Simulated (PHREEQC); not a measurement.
A solution holds 0.084 mol HF, 0.00041 mol KF, 6.8e-06 mol H4SiO4 and 0.006 mol H3PO4 per kg of water, at 25 °C. It is in equilibrium with CO2 at log p = -3.4 (atm). Otherwise closed; pH follows from the charge balance.

Model: ion-association model, phreeqc.dat, run in PHREEQC.

Each row changes one thing in this solution. This is a speciation only: nothing precipitates in the calculation.

```
case                                         pH  ionic strength (mol/kgw)  HF (mol/kgw)  F- (mol/kgw)  H3PO4 (mol/kgw)  H2PO4- (mol/kgw)
-----------------------------------------  ----  ------------------------  ------------  ------------  ---------------  ----------------
as made                                    2.04                    0.0105        0.0748       0.00605          0.00330           0.00270
temperature from 25 to 15 °C               2.01                    0.0112        0.0742       0.00669          0.00321           0.00279
H4SiO4 left out                            2.04                    0.0105        0.0749       0.00606          0.00330           0.00270
H4SiO4 from 6.8e-06 to 3.4e-05 mol/kgw     2.04                    0.0106        0.0747       0.00603          0.00330           0.00270
temperature from 25 to 10 °C               1.99                    0.0116        0.0739       0.00703          0.00317           0.00283
HF replaced by NaHF2 at the same molality  2.99                    0.0839        0.0713        0.0617         0.000629           0.00537
diluted 100-fold with water                 ___                  0.000536      0.000363           ___          4.15e-6           5.58e-5
```

**Question.** What belongs in the gaps?

**Answer.** 
- diluted 100-fold with water, pH: 3.29
- diluted 100-fold with water, F- (mol/kgw): 0.000480

Constants without temperature data keep their 25 °C values here. SiF6-2 is the database's only silicon fluoride.
